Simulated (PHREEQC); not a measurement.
Part of a PHREEQC output (ion-association model, wateq4f.dat) (species under 1e-09 mol/kgw left out):

```
Initial solution 1.

-----------------------------Solution composition------------------------------

	Elements           Molality       Moles

	Cu(2)             4.600e-02   4.600e-02
	N(5)              4.600e-02   4.600e-02
	S(6)              4.600e-02   4.600e-02

----------------------------Description of solution----------------------------

                                       pH  =   1.624      Charge balance
                                       pe  =   4.000
                        Activity of water  =   0.997
                 Ionic strength (mol/kgw)  =   1.455e-01
                       Mass of water (kg)  =   1.000e+00
                 Total alkalinity (eq/kg)  =  -4.600e-02
                       Temperature (°C)  =  25.00
                  Electrical balance (eq)  =  -5.100e-15
 Percent error, 100*(Cat-|An|)/(Cat+|An|)  =  -0.00
                               Iterations  =   9
                                  Total H  = 1.110584e+02
                                  Total O  = 5.582822e+01

----------------------------Distribution of species----------------------------

                                               Log       Log       Log    mole V
   Species          Molality    Activity  Molality  Activity     Gamma  cm³/mol

   H+              2.932e-02   2.376e-02    -1.533    -1.624    -0.091      0.00
   H2O             5.551e+01   9.974e-01     1.744    -0.001     0.000     18.07
Cu(2)         4.600e-02
   Cu+2            3.321e-02   1.194e-02    -1.479    -1.923    -0.444     (0)
   CuSO4           1.279e-02   1.322e-02    -1.893    -1.879     0.015     (0)
   CuOH+           6.757e-09   5.014e-09    -8.170    -8.300    -0.130     (0)
N(5)          4.600e-02
   NO3-            4.600e-02   3.322e-02    -1.337    -1.479    -0.141     (0)
S(6)          4.600e-02
   HSO4-           1.668e-02   1.252e-02    -1.778    -1.902    -0.124     (0)
   SO4-2           1.654e-02   5.422e-03    -1.782    -2.266    -0.484     (0)
   CuSO4           1.279e-02   1.322e-02    -1.893    -1.879     0.015     (0)

------------------------------Saturation indices-------------------------------

  Phase               SI** log IAP   log K(298 K,   1 atm)

  Antlerite        -9.83     -1.54    8.29  Cu3(OH)4SO4
  Brochantite     -15.56     -0.22   15.34  Cu4(OH)6SO4
  Chalcanthite     -1.55     -4.19   -2.64  CuSO4:5H2O
  Cu(OH)2          -7.32      1.32    8.64  Cu(OH)2
  Cu2(OH)3NO3      -9.70     -0.46    9.24  Cu2(OH)3NO3
  CuOCuSO4        -14.39     -2.86   11.53  CuO:CuSO4
  CuSO4            -7.20     -4.19    3.01  CuSO4
  H2(g)           -11.25    -14.40   -3.15  H2
  H2O(g)           -1.51     -0.00    1.51  H2O
  Langite         -17.01     -0.22   16.79  Cu4(OH)6SO4:H2O
  O2(g)           -60.69    -63.59   -2.89  O2
  Tenorite         -6.30      1.32    7.62  CuO

**For a gas, SI = log10(fugacity). Fugacity = pressure * phi / 1 atm.
  For ideal gases, phi = 1.
```

Problem. What share of the S does its main species hold, and what mean charge does dissolved S carry?

Solution. HSO4- holds 36 % of the S; over all its species the charge per S is -1.08.

No solid was allowed to form. Rows of some solids may be left out of the saturation table. The pe isn't typed and stays at its default of 4, so the indices of metals, sulfur and redox gases mean little.
